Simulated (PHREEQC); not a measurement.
PHREEQC input (ion-association model, wateq4f.dat):

```
SOLUTION 1
  temp 25
  units mol/kgw
  pH 7 charge
  Cs 0.1
  C(4) 3.6e-06
END
```

Output (species under 1e-10 mol/kgw left out):

```
Initial solution 1.

-----------------------------Solution composition------------------------------

	Elements           Molality       Moles

	C(4)              3.600e-06   3.600e-06
	Cs                1.000e-01   1.000e-01

----------------------------Description of solution----------------------------

                                       pH  =  12.883      Charge balance
                                       pe  =   4.000
                        Activity of water  =   0.997
                 Ionic strength (mol/kgw)  =   1.000e-01
                       Mass of water (kg)  =   1.000e+00
                 Total alkalinity (eq/kg)  =   1.000e-01
                       Total CO2 (mol/kg)  =   3.600e-06
                       Temperature (°C)  =  25.00
                  Electrical balance (eq)  =  -9.714e-17
 Percent error, 100*(Cat-|An|)/(Cat+|An|)  =  -0.00
                               Iterations  =  10
                                  Total H  = 1.111124e+02
                                  Total O  = 5.560622e+01

----------------------------Distribution of species----------------------------

                                               Log       Log       Log    mole V
   Species          Molality    Activity  Molality  Activity     Gamma  cm³/mol

   OH-             9.999e-02   7.615e-02    -1.000    -1.118    -0.118     (0)
   H2O             5.551e+01   9.966e-01     1.744    -0.001     0.000     18.07
C(4)          3.600e-06
   CO3-2           3.595e-06   1.388e-06    -5.444    -5.858    -0.413     (0)
   HCO3-           4.919e-09   3.878e-09    -8.308    -8.411    -0.103     (0)
Cs            1.000e-01
   Cs+             1.000e-01   7.812e-02    -1.000    -1.107    -0.107     (0)

------------------------------Saturation indices-------------------------------

  Phase               SI** log IAP   log K(298 K,   1 atm)

  CO2(g)          -13.47    -14.94   -1.47  CO2
  H2(g)           -33.77    -36.92   -3.15  H2
  H2O(g)           -1.51     -0.00    1.51  H2O
  O2(g)           -15.66    -18.55   -2.89  O2

**For a gas, SI = log10(fugacity). Fugacity = pressure * phi / 1 atm.
  For ideal gases, phi = 1.
```

No solid was allowed to form. Rows of some solids may be left out of the saturation table. The pe isn't typed and stays at its default of 4, so the indices of metals, sulfur and redox gases mean little.
